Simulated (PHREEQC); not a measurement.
PHREEQC input (ion-association model, wateq4f.dat):

```
SOLUTION 1
  temp 25
  units mmol/kgw
  pH 7 charge
  B 8.8
  F 35.2
  Cu(2) 4.4
  Cl 14
  K 14
END
```

Output:

```
Initial solution 1.

-----------------------------Solution composition------------------------------

	Elements           Molality       Moles

	B                 8.800e-03   8.800e-03
	Cl                1.400e-02   1.400e-02
	Cu(2)             4.400e-03   4.400e-03
	F                 3.520e-02   3.520e-02
	K                 1.400e-02   1.400e-02

----------------------------Description of solution----------------------------

                                       pH  =   2.940      Charge balance
                                       pe  =   4.000
                        Activity of water  =   0.999
                 Ionic strength (mol/kgw)  =   2.813e-02
                       Mass of water (kg)  =   1.000e+00
                 Total alkalinity (eq/kg)  =  -2.640e-02
                       Temperature (°C)  =  25.00
                  Electrical balance (eq)  =  -2.474e-11
 Percent error, 100*(Cat-|An|)/(Cat+|An|)  =  -0.00
                               Iterations  =   7
                                  Total H  = 1.110221e+02
                                  Total O  = 5.551105e+01

----------------------------Distribution of species----------------------------

                                               Log       Log       Log    mole V
   Species          Molality    Activity  Molality  Activity     Gamma  cm³/mol

   H+              1.309e-03   1.148e-03    -2.883    -2.940    -0.057      0.00
   OH-             1.028e-11   8.717e-12   -10.988   -11.060    -0.072     (0)
   H2O             5.551e+01   9.992e-01     1.744    -0.000     0.000     18.07
B             8.800e-03
   BF4-            6.626e-03   5.572e-03    -2.179    -2.254    -0.075     (0)
   H3BO3           1.187e-03   1.195e-03    -2.926    -2.923     0.003     (0)
   BF3OH-          7.063e-04   5.940e-04    -3.151    -3.226    -0.075     (0)
   BF2(OH)2-       2.798e-04   2.353e-04    -3.553    -3.628    -0.075     (0)
   BF(OH)3-        1.134e-06   9.536e-07    -5.945    -6.021    -0.075     (0)
   H2BO3-          7.123e-10   5.991e-10    -9.147    -9.223    -0.075     (0)
Cl            1.400e-02
   Cl-             1.391e-02   1.181e-02    -1.857    -1.928    -0.071     (0)
   CuCl+           8.702e-05   7.405e-05    -4.060    -4.131    -0.070     (0)
   CuCl2           4.664e-07   4.695e-07    -6.331    -6.328     0.003     (0)
   CuCl3-          2.311e-11   1.966e-11   -10.636   -10.706    -0.070     (0)
   CuCl4-2         2.158e-15   1.164e-15   -14.666   -14.934    -0.268     (0)
Cu(2)         4.400e-03
   Cu+2            4.213e-03   2.330e-03    -2.375    -2.633    -0.257     (0)
   CuF+            9.965e-05   8.502e-05    -4.002    -4.070    -0.069     (0)
   CuCl+           8.702e-05   7.405e-05    -4.060    -4.131    -0.070     (0)
   CuCl2           4.664e-07   4.695e-07    -6.331    -6.328     0.003     (0)
   CuOH+           2.384e-08   2.029e-08    -7.623    -7.693    -0.070     (0)
   Cu2(OH)2+2      3.400e-10   1.802e-10    -9.469    -9.744    -0.276     (0)
   Cu(OH)2         3.667e-11   3.691e-11   -10.436   -10.433     0.003     (0)
   CuCl3-          2.311e-11   1.966e-11   -10.636   -10.706    -0.070     (0)
   CuCl4-2         2.158e-15   1.164e-15   -14.666   -14.934    -0.268     (0)
   Cu(OH)3-        2.270e-21   1.937e-21   -20.644   -20.713    -0.069     (0)
   Cu(OH)4-2       6.350e-31   3.365e-31   -30.197   -30.473    -0.276     (0)
F             3.520e-02
   BF4-            6.626e-03   5.572e-03    -2.179    -2.254    -0.075     (0)
   HF              3.428e-03   3.451e-03    -2.465    -2.462     0.003     (0)
   F-              2.365e-03   2.005e-03    -2.626    -2.698    -0.072     (0)
   BF3OH-          7.063e-04   5.940e-04    -3.151    -3.226    -0.075     (0)
   BF2(OH)2-       2.798e-04   2.353e-04    -3.553    -3.628    -0.075     (0)
   CuF+            9.965e-05   8.502e-05    -4.002    -4.070    -0.069     (0)
   HF2-            3.131e-05   2.655e-05    -4.504    -4.576    -0.072     (0)
   H2F2            3.083e-05   3.103e-05    -4.511    -4.508     0.003     (0)
   BF(OH)3-        1.134e-06   9.536e-07    -5.945    -6.021    -0.075     (0)
H(0)          1.852e-17
   H2              9.262e-18   9.322e-18   -17.033   -17.030     0.003     (0)
K             1.400e-02
   K+              1.400e-02   1.188e-02    -1.854    -1.925    -0.071     (0)
O(0)          0.000e+00
   O2              0.000e+00   0.000e+00   -58.323   -58.320     0.003     (0)

------------------------------Saturation indices-------------------------------

  Phase               SI** log IAP   log K(298 K,   1 atm)

  Atacamite        -5.71      1.63    7.34  Cu2(OH)3Cl
  Cu(OH)2          -5.39      3.25    8.64  Cu(OH)2
  CuF2             -7.41     -8.03   -0.62  CuF2
  CuF2:2H2O        -3.48     -8.03   -4.55  CuF2:2H2O
  H2(g)           -13.88    -17.03   -3.15  H2
  H2O(g)           -1.51     -0.00    1.51  H2O
  Melanothallite  -10.22     -6.49    3.73  CuCl2
  O2(g)           -55.43    -58.32   -2.89  O2
  Tenorite         -4.37      3.25    7.62  CuO

**For a gas, SI = log10(fugacity). Fugacity = pressure * phi / 1 atm.
  For ideal gases, phi = 1.
```

Precipitation was switched off in this run. Species that the database lacks are ignored. Real BF4- forms and hydrolyses slowly; the run takes it at equilibrium. Rows of some solids may be left out of the saturation table. The pe isn't typed and stays at its default of 4, so the indices of metals, sulfur and redox gases mean little.
